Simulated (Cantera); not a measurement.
A perfectly stirred reactor is fed with C2H6 : O2 : N2 = 1 : 2.33 : 8.77 (molar parts), equivalence ratio 1.5, at 3750 Torr; it is adiabatic with a 450 K inlet, and is followed from long to short residence time, starting on the burning branch (τ in s: 0.052, 0.024, 0.011, 0.0051, 0.0023, 0.0011, 0.0005, 0.00023, 0.00011, 4.9e-05).

Computed with Cantera and GRI-Mech 3.0 (53 species, 325 reactions).

Problem. What does this change do: C2H6 1 to 1.3 parts?

Solution. 
| quantity | before | after |
|---|---|---|
| blow-out, bracketed by the residence times tried | burning at 0.110 ms, out at 49.0 µs | burning at 0.500 ms, out at 0.230 ms |
| x(C2H6) at τ = 52.0 ms | 9.98e-7 | 2.02e-5 |
| x(O2) at τ = 52.0 ms | 0.000105 | 0.000536 |
| x(HCO) at τ = 52.0 ms | 8.06e-8 | 3.69e-8 |
| x(CH3) at τ = 52.0 ms | 7.18e-5 | 0.000177 |
| x(OH) at τ = 52.0 ms | 9.92e-5 | 8.87e-6 |
| x(C2H6) at τ = 1.10 ms | 4.08e-5 | 0.000542 |
| x(O2) at τ = 1.10 ms | 0.00234 | 0.00854 |
| x(HCO) at τ = 1.10 ms | 7.54e-7 | 5.48e-7 |
| x(CH3) at τ = 1.10 ms | 0.000612 | 0.000654 |
| x(OH) at τ = 1.10 ms | 0.000244 | 2.96e-5 |
